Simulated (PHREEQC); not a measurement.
Model water analysis in mg/kgw, 55 °C, pH 6.81, pe 12:

```csv
constituent,mg/kgw
Na,8.34
K,11.5
Ca,14.3
Mg,5.3
Cl,43
S(6) as SO4,15.8
Alkalinity as HCO3,16
Cd,0.0249
O(0) (dissolved oxygen),0.186
F,0.63
Ba,2.71
Ni,0.0596
```

Cl is adjusted to close the charge balance.
Valence states are taken as typed.

Computed with PHREEQC (ion-association model, wateq4f.dat).

```tsv
quantity	before	after
CO2 (mol/kgw)	7.31e-5	0.000740
CaSO4 (mol/kgw)	8.21e-6	8.21e-6
CaHCO3+ (mol/kgw)	1.18e-6	1.19e-6
Ni+2 (mol/kgw)	5.96e-7	9.07e-7
NiCO3 (mol/kgw)	3.84e-7	5.91e-8
CaF+ (mol/kgw)	1.47e-7	1.46e-7
SI of Barite (BaSO4)	+0.88	+0.87
SI of Otavite (CdCO3)	-1.67	-2.67
```

Task: What was changed between the two runs?
(A) pH from 6.81 to 7.81 at the same alkalinity
(B) Ca from 14.3 to 7.15 mg/kgw
(C) O(0) from 0.186 to 0.372 mg/kgw
(D) pH from 6.81 to 5.81 at the same alkalinity

Result: D, pH from 6.81 to 5.81 at the same alkalinity

This is a speciation only: nothing precipitates in the calculation. Some of these states are supersaturated (in Barite, for instance). At this temperature some constants are extrapolated from 25 °C, and those without enthalpy data are left unchanged. The database's nickel carbonate constants are estimates that later reviews lower a good deal.
